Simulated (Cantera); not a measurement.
Input: 1 mol TiN, 2.7 mol HCl, 0.64 mol N2, equilibrated at 120 Torr.

Method: chemical equilibrium by Gibbs-energy minimisation in Cantera with the NASA 1993 tables (ideal gas, pure condensed phases). Candidate condensed phases: NH4Cl, Ti, TiCl2, TiCl3, TiCl4, TiN; 17 gas species. TiN: taken at fixed stoichiometry. Rates play no part.

Task: What share of the Ti ends up in condensed phases as a function of T (K), at 1323, 1423, 1523, 1623, 1723, 1823, 1923?

Result: 
```csv
T (K),Ti condensed (%),as
1323,64.6,TiN(s)
1423,64.0,TiN(s)
1523,62.5,TiN(s)
1623,60.4,TiN(s)
1723,58.0,TiN(s)
1823,55.5,TiN(s)
1923,52.8,TiN(s)
```
